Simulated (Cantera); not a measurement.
## Adiabatic ignition

An adiabatic, constant-pressure homogeneous reactor starts with 12.8 % CH4, 18.3 % O2, 68.8 % N2, at 1348 K and 0.276 atm.

Cantera simulation using GRI-Mech 3.0 (53 species, 325 reactions); the numbers are that mechanism's predictions, not measurements.

| t (s) | T (K) | x CH4 | x O2 | x HCO | x NO | x CH2O | x H2O2 |
|---|---|---|---|---|---|---|---|
| 1.00e-6 | 1348 | 0.128 | 0.183 | <1e-12 | <1e-12 | 1.24e-12 | 1.50e-12 |
| 3.88e-6 | 1348 | 0.128 | 0.183 | <1e-12 | <1e-12 | 2.14e-11 | 2.23e-11 |
| 1.51e-5 | 1348 | 0.128 | 0.183 | <1e-12 | <1e-12 | 3.59e-10 | 3.22e-10 |
| 5.85e-5 | 1348 | 0.128 | 0.183 | <1e-12 | <1e-12 | 5.84e-9 | 4.12e-9 |
| 0.000227 | 1348 | 0.128 | 0.183 | <1e-12 | <1e-12 | 1.03e-7 | 3.63e-8 |
| 0.000881 | 1348 | 0.128 | 0.183 | 8.94e-12 | <1e-12 | 2.53e-6 | 1.44e-7 |
| 0.00342 | 1348 | 0.128 | 0.183 | 6.30e-10 | <1e-12 | 7.19e-5 | 1.80e-7 |
| 0.0133 | 1362 | 0.125 | 0.181 | 3.66e-8 | <1e-12 | 0.00114 | 1.76e-6 |
| 0.0515 | 2592 | <1e-12 | 0.00236 | 4.85e-8 | 0.00250 | 5.32e-10 | 3.56e-8 |
| 0.200 | 2592 | <1e-12 | 0.00236 | 4.85e-8 | 0.00255 | 5.32e-10 | 3.55e-8 |
x: mole fraction; the columns are a selection and need not sum to one.

```yaml
time_of_steepest_temperature_rise: 19.5 ms
temperature at 0.200 s: 2592 K
equilibrium_temperature: 2592 K
x(CH4) at 0.200 s: <1e-12 (gas-phase equilibrium <1e-12)
x(O2) at 0.200 s: 0.00236 (gas-phase equilibrium 0.00236)
x(HCO) at 0.200 s: 4.85e-8 (gas-phase equilibrium 4.85e-8)
```
